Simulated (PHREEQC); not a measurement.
Alkaline etch or developer

Make-up at 25 °C: 0.0061 mol/kgw LiOH, 2e-05 mol/kgw H4SiO4 and 3.5e-05 mol/kgw K2CO3. Closed to the air; pH follows from the charge balance.

Equilibrium calculation in PHREEQC: ion-association model, wateq4f.dat.

Each row changes one thing in this solution. Precipitation was switched off in this run.

| case | pH | ionic strength (mol/kgw) | H3SiO4- (mol/kgw) | HCO3- (mol/kgw) | H2SiO4-2 (mol/kgw) | H4SiO4 (mol/kgw) | SI of Quartz (SiO2) |
|---|---|---|---|---|---|---|---|
| as made | 11.75 | 0.00620 | 1.89e-5 | 1.02e-6 | 9.12e-7 | 2.11e-7 | -2.70 |
| H4SiO4 from 2e-05 to 4e-05 mol/kgw | 11.74 | 0.00621 | 3.78e-5 | 1.02e-6 | 1.82e-6 | 4.23e-7 | -2.39 |
| H4SiO4 replaced by Na2SiO3 at the same molality | 11.75 | 0.00624 | 1.89e-5 | 1.01e-6 | 9.18e-7 | 2.09e-7 | -2.70 |
| K2CO3 from 3.5e-05 to 7e-05 mol/kgw | 11.75 | 0.00631 | 1.89e-5 | 2.03e-6 | 9.13e-7 | 2.11e-7 | -2.70 |
| 0.0015 mol/kgw LiI added | 11.74 | 0.00771 | 1.89e-5 | 1.00e-6 | 9.25e-7 | 2.11e-7 | -2.70 |
| 0.00069 mol/kgw KCl added | 11.74 | 0.00690 | 1.89e-5 | 1.01e-6 | 9.18e-7 | 2.11e-7 | -2.70 |
| LiOH left out | 9.40 | 7.38e-5 | 5.49e-6 | 3.11e-5 | 9.79e-10 | 1.45e-5 | -0.86 |
